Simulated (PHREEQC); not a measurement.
A solution holds 1.4 mol MgSO4, 0.041 mol SrCl2 and 0.68 mol LiCl per kg of water, at 25 °C and 10 atm. Closed to the air; pH follows from the charge balance.

All values are PHREEQC results (Pitzer model, pitzer.dat), not measurements.

```
quantity                         before    after
------------------------------  -------  -------
MgOH+ (mol/kgw)                 1.98e-6  2.61e-6
HSO4- (mol/kgw)                 1.60e-6  2.15e-6
SI of Epsomite (MgSO4:7H2O)       -0.51    -0.24
SI of Hexahydrite (MgSO4:6H2O)    -0.76    -0.47
```

Question: Which change was made?
A) LiCl from 0.68 to 0.612 mol/kgw
B) LiCl from 0.68 to 3.4 mol/kgw
C) MgSO4 from 1.4 to 2.1 mol/kgw
D) LiCl replaced by NaCl at the same molality

Answer: C, MgSO4 from 1.4 to 2.1 mol/kgw

This is a speciation only: nothing precipitates in the calculation. Some of these states are supersaturated (in Celestite, for instance).
